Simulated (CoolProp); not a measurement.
A single-stage vapour-compression cycle with CHF3 (R23): evaporating at 210.15 K (dew point), condensing at 246.15 K (bubble point), superheat 0 K, subcooling 8 K, compressor efficiency 0.65, no pressure losses. Each further row changes one setting.

Computed with CoolProp (reference Helmholtz-energy equation of state, Penoncello 2003).

```tsv
case	cooling COP	pressure ratio	discharge temperature (K)	refrigerating effect (kJ/kg)	volumetric capacity (kJ/m³)
as stated	3.30	4.10	298.9	185	2200
evaporating temperature 215.15 K	4.02	3.27	289.4	187	2750
condensing temperature 241.15 K	3.95	3.46	287.5	192	2280
subcooling 13 K	3.43	4.10	298.9	192	2280
superheat 10 K	3.23	4.10	312.4	193	2150
compressor efficiency 0.55	2.80	4.10	311.1	185	2200
```
